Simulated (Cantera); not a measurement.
Source: NASA polynomial tables (part measured, part estimated), evaluated in Cantera. Values are per mole of reaction as written; species without (g) are pure solids or liquids, kept so even where they would boil at 1 bar. VN, VO: taken at fixed stoichiometry.

Question: Between 300 and 1748 K, where is each reaction favourable under standard conditions?
- 3 V2O4 + 3 N2(g) = 6 VN + 4 O3(g)
- 5 O2(g) + 4 VN = 4 N(g) + 2 V2O5
- 7 O3(g) + 6 VN = 3 V2O5 + 6 NO(g)

Answer: 
- 3 V2O4 + 3 N2(g) = 6 VN + 4 O3(g): ΔG° is 3458 kJ at 300 K and 3220 kJ at 1748 K; it stays positive (K < 1). ΔH° is 3464 kJ and ΔS° 140 J/K at 1748 K.
- 5 O2(g) + 4 VN = 4 N(g) + 2 V2O5: ΔG° is -252 kJ at 300 K and -29 kJ at 1748 K; it stays negative (K > 1). ΔH° is -128 kJ and ΔS° -57 J/K at 1748 K.
- 7 O3(g) + 6 VN = 3 V2O5 + 6 NO(g): ΔG° is -3722 kJ at 300 K and -3631 kJ at 1748 K; it stays negative (K > 1). ΔH° is -3538 kJ and ΔS° 53 J/K at 1748 K.
